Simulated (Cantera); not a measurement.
Ti(NMe2)4 + NH3 (titanium nitride, carbide and oxide coatings)

Input: 1 mol Ti(NMe2)4, 1.9 mol NH3, equilibrated at 1850 K and 1.00 bar.

Equilibrium computed with Cantera from the NASA thermochemical tables; the gas is ideal and each condensed phase is pure. Candidate condensed phases: C, C6H6, C7H8, C8H18, Ti, TiC, TiN; 93 gas species. The feed counts by its element totals alone. TiC: taken at fixed stoichiometry. The numbers say what is thermodynamically allowed, not how fast it happens.

```json
{
  "x(H2)": "0.832",
  "x(N2)": "0.164",
  "x(HCN)": "0.00288",
  "x(H)": "0.000491",
  "x(CH4)": "0.000453",
  "x(C2H2 (acetylene))": "0.000217",
  "x(HNC)": "0.000122",
  "x(NH3)": "8.11e-6",
  "x(CH3)": "5.39e-6",
  "n(C(graphite))": "6.93 mol",
  "n(TiC(s))": "1.00 mol",
  "gas_amount": "17.80 mol",
  "log10 activity of Ti(β) (absent)": "-4.53"
}
```
